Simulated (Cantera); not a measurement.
Cantera run:

```python
import numpy as np
import cantera as ct

gas_names = """
    SO3 SO2 O3
""".split()
cond_names = """
    Fe2O3(s) Fe2S3O12(s) FeSO4(s)
""".split()


# ... load() reads the species with a 1 bar reference pressure and builds the phases ...
species = {s.name: s for s in load("nasa_gas.yaml", gas_names) + load("nasa_condensed.yaml", cond_names)}
# Each term lists the table entries of one substance; the one whose range holds T is used.
reactions = {
    '3 SO3(g) + Fe2O3 = Fe2(SO4)3':
        [(-3, ['SO3']), (-1, ['Fe2O3(s)']), (1, ['Fe2S3O12(s)'])],
    '6 FeSO4 = 6 SO2(g) + O3(g) + 3 Fe2O3':
        [(-6, ['FeSO4(s)']), (6, ['SO2']), (1, ['O3']), (3, ['Fe2O3(s)'])],
}


def pick(names, T):
    return next(species[n] for n in names if species[n].thermo.min_temp <= T <= species[n].thermo.max_temp)


results = []
for label, terms in reactions.items():
    print(label)
    print("     T/K   dH/kJ  dS/(J/K)   dG/kJ   log10 K")
    for T in [350, 400, 450, 500, 550, 600, 650, 700, 750]:
        used = [(nu, pick(names, T)) for nu, names in terms]
        dH = sum(nu * s.thermo.h(T) for nu, s in used) / 1e6
        dS = sum(nu * s.thermo.s(T) for nu, s in used) / 1e3
        dG = dH - T * dS / 1e3
        logK = -dG * 1e6 / (ct.gas_constant * T * np.log(10))
        results.append((label, T, dH, dS, dG, logK, [s.name for _, s in used]))
        print(f"{T:8g} {dH:8.1f} {dS:8.1f} {dG:8.1f} {logK:8.2f}")
```

Result:

```
3 SO3(g) + Fe2O3 = Fe2(SO4)3
     T/K   dH/kJ  dS/(J/K)   dG/kJ   log10 K
     350   -570.0   -548.7   -378.0    56.41
     400   -569.4   -547.0   -350.6    45.78
     450   -568.6   -545.3   -323.3    37.52
     500   -567.7   -543.4   -296.0    30.93
     550   -566.8   -541.6   -268.9    25.54
     600   -565.7   -539.8   -241.9    21.06
     650   -564.7   -538.2   -214.9    17.27
     700   -563.8   -536.8   -188.1    14.03
     750   -563.0   -535.7   -161.2    11.23
6 FeSO4 = 6 SO2(g) + O3(g) + 3 Fe2O3
     T/K   dH/kJ  dS/(J/K)   dG/kJ   log10 K
     350   1457.2   1262.0   1015.5  -151.55
     400   1455.8   1258.2    952.5  -124.38
     450   1453.8   1253.6    889.7  -103.27
     500   1451.4   1248.4    827.1   -86.41
     550   1448.6   1243.1    764.9   -72.64
     600   1445.6   1237.9    702.8   -61.19
     650   1442.6   1233.2    641.1   -51.51
     700   1439.9   1229.1    579.5   -43.24
     750   1437.3   1225.6    518.1   -36.09
```

Standard-state values (1 bar) from the NASA 1993 polynomials, evaluated with Cantera. Condensed species are held in their standard states even where they would react or evaporate.
